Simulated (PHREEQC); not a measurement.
PHREEQC input (ion-association model, phreeqc.dat):

```
PHASES
  Fix_H+
    H+ = H+
    -log_k 0
SOLUTION 1
  temp 20
  units mol/kgw
  pH 7 charge
  Cl 0.1
  Na 0.1
END
SELECTED_OUTPUT 1
  -reset false
  -pH true
  -pe true
  -ionic_strength true
  -water true
  -totals Cl Na S Sr S(-2) S(6)
  -molalities H+ Na+ Sr+2 Cl- SO4-2 OH- O2 HSO4- S-2 HS-
    H2S NaOH NaSO4- SrOH+ SrSO4
  -equilibrium_phases Celestite
  -saturation_indices Halite
PRINT
  -reset false
USE solution 1
EQUILIBRIUM_PHASES 1
  Fix_H+ -3 HCl 10
    -force_equality true
  Celestite 0 0.01
  O2(g) -0.68 10
END
# ... the last block is repeated for the other 12 points of pH, with NaOH or the acid as the point needs
```

Selected output (columns that matter, 13 of 13 rows; pH added in front):

```
pH	mu	Cl	Na	S	Sr	m_H+	m_Na+	m_Sr+2	m_Cl-	m_SO4-2	m_OH-	m_NaSO4-	Celestite	si_Halite
3	0.1064	0.10126	0.1	0.0014519	0.0014519	0.0012136	0.099795	0.00141	0.10126	0.0011569	8.9939e-12	0.00020538	0.0085481	-3.7845
3.83	0.1053	0.10019	0.1	0.0014274	0.0014274	0.00017942	0.099792	0.0013855	0.10019	0.0011699	6.0745e-11	0.00020839	0.0085726	-3.7884
4.67	0.10513	0.10003	0.1	0.0014237	0.0014237	2.5931e-05	0.099791	0.0013818	0.10003	0.0011719	4.2019e-10	0.00020885	0.0085763	-3.789
5.5	0.10511	0.1	0.1	0.0014232	0.0014232	3.8355e-06	0.099791	0.0013813	0.1	0.0011722	2.8408e-09	0.00020892	0.0085768	-3.7891
6.33	0.10511	0.1	0.1	0.0014231	0.0014231	5.6731e-07	0.099791	0.0013812	0.1	0.0011723	1.9206e-08	0.00020893	0.0085769	-3.7891
7.17	0.10511	0.1	0.1	0.0014231	0.0014231	8.2001e-08	0.099791	0.0013812	0.1	0.0011723	1.3287e-07	0.00020893	0.0085769	-3.7891
8	0.10511	0.1	0.1	0.0014231	0.0014231	1.2129e-08	0.099792	0.0013812	0.1	0.0011723	8.9833e-07	0.00020893	0.0085769	-3.7891
8.83	0.10511	0.1	0.10001	0.0014231	0.0014231	1.794e-09	0.099797	0.0013812	0.1	0.0011723	6.0735e-06	0.00020894	0.0085769	-3.7891
9.67	0.10515	0.1	0.10004	0.0014234	0.0014234	2.5932e-10	0.099833	0.0013813	0.1	0.0011725	4.202e-05	0.00020903	0.0085766	-3.789
10.5	0.1054	0.1	0.10029	0.001425	0.001425	3.836e-11	0.10008	0.001382	0.1	0.0011736	0.00028415	0.00020957	0.008575	-3.7881
11.33	0.10707	0.1	0.10193	0.0014361	0.0014361	5.6783e-12	0.10172	0.0013867	0.1	0.001181	0.001924	0.00021325	0.0085639	-3.7822
12.17	0.1188	0.1	0.1135	0.0015123	0.0015123	8.2498e-13	0.11326	0.0014182	0.1	0.0012313	0.013448	0.0002392	0.0084877	-3.743
13	0.2027	0.1	0.19644	0.0020003	0.0020003	1.2526e-13	0.19601	0.0016011	0.1	0.0015307	0.096081	0.00042866	0.0079997	-3.544
```

Complexes and solids missing from the database can't appear.
